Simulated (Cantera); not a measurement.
Source: NASA polynomial tables (part measured, part estimated), evaluated in Cantera. Values are per mole of reaction as written; species without (g) are pure solids or liquids, kept so even where they would boil at 1 bar. TiO: taken at fixed stoichiometry.

Problem. Between 898 and 1398 K, where is each reaction favourable under standard conditions?
- 4 Ti + 2 C + 6 OH(g) → C₂H₆(g) + 2 Ti₂O₃
- TiO₂ → TiO + O(g)

Solution. 
- 4 Ti + 2 C + 6 OH(g) → C₂H₆(g) + 2 Ti₂O₃: ΔG° is -2599 kJ at 898 K and -2188 kJ at 1398 K; it stays negative (K > 1). ΔH° is -3327 kJ and ΔS° -815 J/K at 1398 K.
- TiO₂ → TiO + O(g): ΔG° is 519 kJ at 898 K and 443 kJ at 1398 K; it stays positive (K < 1). ΔH° is 661 kJ and ΔS° 155 J/K at 1398 K.
